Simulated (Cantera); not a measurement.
# Reactions in the system H-Hg-N-O

Source: NASA polynomial tables (part measured, part estimated), evaluated in Cantera. Values are per mole of reaction as written; species without (g) are pure solids or liquids, kept so even where they would boil at 1 bar.

N2O(g) + 3 H2O2(g) + 7 Hg = 7 HgO + 2 NH3(g)

```tsv
T (K)	ΔH° (kJ)	ΔS° (J/K)	ΔG° (kJ)	log10 K
625	-383.6	-543.6	-43.9	3.67
650	-381.8	-540.7	-30.3	2.44
675	-379.8	-537.8	-16.8	1.30
700	-377.9	-534.9	-3.4	0.26
725	-375.9	-532.1	9.9	-0.71
750	-373.9	-529.4	23.2	-1.61
775	-371.8	-526.7	36.4	-2.45
800	-369.7	-524.0	49.5	-3.23
```

2 NH3(g) + 3 HgO = 3 Hg(g) + 2 N(g) + 3 H2O(g)

| T (K) | ΔH° (kJ) | ΔS° (J/K) | ΔG° (kJ) | log10 K |
|---|---|---|---|---|
| 625 | 760.8 | 786.7 | 269.1 | -22.49 |
| 650 | 759.7 | 784.9 | 249.5 | -20.05 |
| 675 | 758.5 | 783.2 | 229.9 | -17.79 |
| 700 | 757.3 | 781.5 | 210.3 | -15.69 |
| 725 | 756.1 | 779.7 | 190.8 | -13.74 |
| 750 | 754.8 | 778.0 | 171.3 | -11.93 |
| 775 | 753.5 | 776.3 | 151.9 | -10.24 |
| 800 | 752.1 | 774.6 | 132.5 | -8.65 |
